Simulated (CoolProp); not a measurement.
A single-stage vapour-compression cycle with the fluid: evaporating at 269.15 K (dew point), condensing at 339.15 K (bubble point), superheat 0 K, subcooling 8 K, compressor efficiency 0.65, no pressure losses. The same conditions are run with several fluids, on thermodynamics alone (safety and materials aside).

Model: reference Helmholtz-energy equation of state of each fluid (1-butene: Lemmon 2005; fluoroethane (R161): Wu 2012; isobutene: Lemmon 2005; R245fa: Akasaka 2015; R152A: Outcalt 1996; hydrogen sulfide: Lemmon 2006), in CoolProp.

```
fluid                cooling COP  pressure ratio  discharge temperature (K)  refrigerating effect (kJ/kg)  volumetric capacity (kJ/m³)
-------------------  -----------  --------------  -------------------------  ----------------------------  ---------------------------
1-butene                    1.91            7.92                      361.8                           245                          713
fluoroethane (R161)         1.82            6.46                      388.5                           241                         2170
isobutene                   1.88            7.90                      358.4                           240                          717
R245fa                      1.87            12.4                      353.3                           125                          338
R152A                       1.87            7.56                      383.7                           198                         1440
hydrogen sulfide            1.78            5.34                      462.8                           328                         5120
```
